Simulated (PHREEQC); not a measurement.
PHREEQC input (ion-association model, wateq4f.dat):

```
SOLUTION 1
  temp 25
  units mol/kgw
  pH 7 charge
  S(6) 0.0022
  Ni 0.0842
  Cl 0.164
END
```

Output (species under 1e-08 mol/kgw left out):

```
Initial solution 1.

-----------------------------Solution composition------------------------------

	Elements           Molality       Moles

	Cl                1.640e-01   1.640e-01
	Ni                8.420e-02   8.420e-02
	S(6)              2.200e-03   2.200e-03

----------------------------Description of solution----------------------------

                                       pH  =   5.751      Charge balance
                                       pe  =   4.000
                        Activity of water  =   0.996
                 Ionic strength (mol/kgw)  =   2.277e-01
                       Mass of water (kg)  =   1.000e+00
                 Total alkalinity (eq/kg)  =   6.871e-15
                       Temperature (°C)  =  25.00
                  Electrical balance (eq)  =  -9.653e-12
 Percent error, 100*(Cat-|An|)/(Cat+|An|)  =  -0.00
                               Iterations  =   5
                                  Total H  = 1.110124e+02
                                  Total O  = 5.551502e+01

----------------------------Distribution of species----------------------------

                                               Log       Log       Log    mole V
   Species          Molality    Activity  Molality  Activity     Gamma  cm³/mol

   H+              2.241e-06   1.776e-06    -5.650    -5.751    -0.101      0.00
   H2O             5.551e+01   9.960e-01     1.744    -0.002     0.000     18.07
Cl            1.640e-01
   Cl-             1.517e-01   1.065e-01    -0.819    -0.973    -0.154     (0)
   NiCl+           7.950e-03   5.895e-03    -2.100    -2.230    -0.130     (0)
   NiCl2           2.163e-03   2.279e-03    -2.665    -2.642     0.023     (0)
Ni            8.420e-02
   Ni+2            7.291e-02   2.204e-02    -1.137    -1.657    -0.520     (0)
   NiCl+           7.950e-03   5.895e-03    -2.100    -2.230    -0.130     (0)
   NiCl2           2.163e-03   2.279e-03    -2.665    -2.642     0.023     (0)
   NiSO4           1.170e-03   1.233e-03    -2.932    -2.909     0.023     (0)
   NiOH+           2.300e-06   1.706e-06    -5.638    -5.768    -0.130     (0)
   Ni(SO4)2-2      6.288e-08   1.900e-08    -7.202    -7.721    -0.520     (0)
S(6)          2.200e-03
   NiSO4           1.170e-03   1.233e-03    -2.932    -2.909     0.023     (0)
   SO4-2           1.030e-03   2.870e-04    -2.987    -3.542    -0.555     (0)
   HSO4-           6.884e-08   4.956e-08    -7.162    -7.305    -0.143     (0)
   Ni(SO4)2-2      6.288e-08   1.900e-08    -7.202    -7.721    -0.520     (0)

------------------------------Saturation indices-------------------------------

  Phase               SI** log IAP   log K(298 K,   1 atm)

  Bunsenite        -2.61      9.84   12.45  NiO
  H2(g)           -19.50    -22.65   -3.15  H2
  H2O(g)           -1.51     -0.00    1.51  H2O
  Morenosite       -2.85     -5.21   -2.36  NiSO4:7H2O
  Ni(OH)2          -0.96      9.84   10.80  Ni(OH)2
  Ni4(OH)6SO4      -7.68     24.32   32.00  Ni4(OH)6SO4
  O2(g)           -44.19    -47.08   -2.89  O2
  Retgersite       -3.17     -5.21   -2.04  NiSO4:6H2O

**For a gas, SI = log10(fugacity). Fugacity = pressure * phi / 1 atm.
  For ideal gases, phi = 1.
```

This is a speciation only: nothing precipitates in the calculation. Rows of some solids may be left out of the saturation table. The pe isn't typed and stays at its default of 4, so the indices of metals, sulfur and redox gases mean little.
